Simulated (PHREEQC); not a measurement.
Part of a PHREEQC output (ion-association model, phreeqc.dat) (species under 1e-09 mol/kgw left out):

```
Initial solution 1.

-----------------------------Solution composition------------------------------

	Elements           Molality       Moles

	F                 3.132e-02   3.132e-02
	K                 3.200e-04   3.200e-04
	S(6)              7.900e-04   7.900e-04

----------------------------Description of solution----------------------------

                                       pH  =   2.289      Charge balance
                                       pe  =   4.000
    Specific Conductance (µS/cm,  20°C)  = 1916
                        Density (g/cm³)  =   0.99857
                               Volume (L)  =   1.00215
                        Activity of water  =   0.999
                 Ionic strength (mol/kgw)  =   6.446e-03
                       Mass of water (kg)  =   1.000e+00
                 Total alkalinity (eq/kg)  =  -3.258e-02
                       Temperature (°C)  =  20.00
                  Electrical balance (eq)  =  -1.010e-15
 Percent error, 100*(Cat-|An|)/(Cat+|An|)  =  -0.00
                               Iterations  =   8
                                  Total H  = 1.110450e+02
                                  Total O  = 5.550938e+01

----------------------------Distribution of species----------------------------

                                               Log       Log       Log    mole V
   Species          Molality    Activity  Molality  Activity     Gamma  cm³/mol

   H+              5.543e-03   5.139e-03    -2.256    -2.289    -0.033      0.00
   H2O             5.551e+01   9.994e-01     1.744    -0.000     0.000     18.05
F             3.132e-02
   HF              2.643e-02   2.647e-02    -1.578    -1.577     0.001     12.26
   F-              4.090e-03   3.755e-03    -2.388    -2.425    -0.037     -1.34
   HF2-            3.979e-04   3.657e-04    -3.400    -3.437    -0.037     21.85
K             3.200e-04
   K+              3.191e-04   2.930e-04    -3.496    -3.533    -0.037      8.88
   KSO4-           8.578e-07   7.904e-07    -6.067    -6.102    -0.036     34.01
S(6)          7.900e-04
   SO4-2           5.842e-04   4.195e-04    -3.233    -3.377    -0.144     13.97
   HSO4-           2.050e-04   1.884e-04    -3.688    -3.725    -0.037     39.95
   KSO4-           8.578e-07   7.904e-07    -6.067    -6.102    -0.036     34.01

------------------------------Saturation indices-------------------------------

  Phase               SI** log IAP   log K(293 K,   1 atm)

  H2(g)           -12.62    -15.71   -3.09  H2
  H2O(g)           -1.63     -0.00    1.63  H2O
  O2(g)           -59.76    -62.61   -2.85  O2

**For a gas, SI = log10(fugacity). Fugacity = pressure * phi / 1 atm.
  For ideal gases, phi = 1.
```

**Question.** What share of the S does its main species hold, and what mean charge does dissolved S carry?

**Answer.** SO4-2 holds 74 % of the S; over all its species the charge per S is -1.74.

No solid was allowed to form. Rows of some solids may be left out of the saturation table. The pe isn't typed and stays at its default of 4, so the indices of metals, sulfur and redox gases mean little. The printed conductance leaves out ions that have no diffusion coefficient in the database.
